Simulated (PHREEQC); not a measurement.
Solution (25 °C): 0.005 mol/kgw HF, 0.0094 mol/kgw H2SiF6, 0.085 mol/kgw H3PO4 and 0.001 mol/kgw H2SO4. Closed to the air; pH follows from the charge balance.

Equilibrium calculation in PHREEQC: ion-association model, phreeqc.dat.

Q: Give the saturation index SI = log(IAP/K) of Chalcedony (SiO2), SiO2(a) (SiO2), Quartz (SiO2), before anything precipitates. Which could form?

A: Chalcedony +0.06; SiO2(a) -0.78; Quartz +0.49. Supersaturated: Chalcedony, Quartz. (pH 1.50.)

SiF6-2 is the database's only silicon fluoride.

A positive SI says that a solid can form, not how fast.
